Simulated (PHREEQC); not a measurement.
Predominance of Cu at 40 °C: total Cu 0.001 mol/kgw, in an inert sodium salt; pH is set by adding NaOH or an inert acid, and the ionic strength runs from 0.014 to 0.41 mol/kgw over the map. No CO2 enters from the air. The second axis is log10 of total C(4) in mol/kgw; Cu is present as Cu(2), under 0.21 atm of O2. Only these solids could form: Tenorite, Malachite.  Each point names the form that holds most of the Cu.

Computed with PHREEQC (ion-association model, wateq4f.dat).

```
log total C(4) | pH from 2 to 12 in steps of 0.83
    -1 | 2  2  2  2  3  3  3  3  1  1  1  1  1
  -1.5 | 2  2  2  2  3  3  3  3  1  1  1  1  1
    -2 | 2  2  2  2  3  3  3  1  1  1  1  1  1
  -2.5 | 2  2  2  2  3  3  3  1  1  1  1  1  1
    -3 | 2  2  2  2  3  3  1  1  1  1  1  1  1
  -3.5 | 2  2  2  2  1  1  1  1  1  1  1  1  1
    -4 | 2  2  2  2  1  1  1  1  1  1  1  1  1
  -4.5 | 2  2  2  2  1  1  1  1  1  1  1  1  1
    -5 | 2  2  2  2  1  1  1  1  1  1  1  1  1
  -5.5 | 2  2  2  2  1  1  1  1  1  1  1  1  1
    -6 | 2  2  2  2  1  1  1  1  1  1  1  1  1
  -6.5 | 2  2  2  2  1  1  1  1  1  1  1  1  1
    -7 | 2  2  2  2  1  1  1  1  1  1  1  1  1
```

Key: 1 = Tenorite (solid), 2 = Cu+2, 3 = Malachite (solid).

Phases and species missing from the database can't appear, and slow reactions may keep a real system off this map. Away from 25 °C the constants follow the database's enthalpies or fits; those with neither stay at their 25 °C values.
